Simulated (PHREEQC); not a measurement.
## Copper plating or etch bath (model solution)

Dissolve 0.084 mol/kgw Cu(BF4)2, 0.0027 mol/kgw H2SO4 and 0.00027 mol/kgw H3BO3 at 25 °C. It is in equilibrium with CO2 at log p = 0 (atm). Otherwise closed; pH follows from the charge balance.

The numbers come from PHREEQC with the ion-association model, wateq4f.dat.

Problem. Give the saturation index SI = log(IAP/K) of Tenorite (CuO), Chalcanthite (CuSO4:5H2O), before anything precipitates. Which could form?

Solution. Tenorite -4.67; Chalcanthite -2.51. All of them are undersaturated. (pH 2.28.)

Real BF4- forms and hydrolyses slowly; the run takes it at equilibrium.

A positive SI says that a solid can form, not how fast.
